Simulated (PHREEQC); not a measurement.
Predominance of As at 40 °C: total As 3e-06 mol/kgw, Br 0.0012, in an inert sodium salt; pH is set by adding NaOH or an inert acid, and the ionic strength runs from 0.0046 to 0.45 mol/kgw over the map. No CO2 enters from the air. The second axis is pe, inside the stability field of water, with full redox equilibrium. The run lets Arsenolite, As_native precipitate or redissolve, and no other solid.  Each point names the form that holds most of the As.

All values are PHREEQC results (ion-association model, wateq4f.dat), not measurements.

### Question
Which form predominates at each of these points? (1) pH 6, pe 3.5 (Eh 0.22 V); (2) pH 6, pe 9.5 (Eh 0.59 V); (3) pH 10, pe -4 (Eh -0.25 V); (4) pH 13, pe 3.5 (Eh 0.22 V); (5) pH 13, pe 5 (Eh 0.31 V); (6) pH 9, pe -1 (Eh -0.06 V).

### Answer
(1) H2AsO4-; (2) H2AsO4-; (3) HAsO4-2; (4) AsO4-3; (5) AsO4-3; (6) HAsO4-2.

Phases and species missing from the database can't appear, and slow reactions may keep a real system off this map. Away from 25 °C the constants follow the database's enthalpies or fits; those with neither stay at their 25 °C values. Bromine and chlorine redox is not in the database.
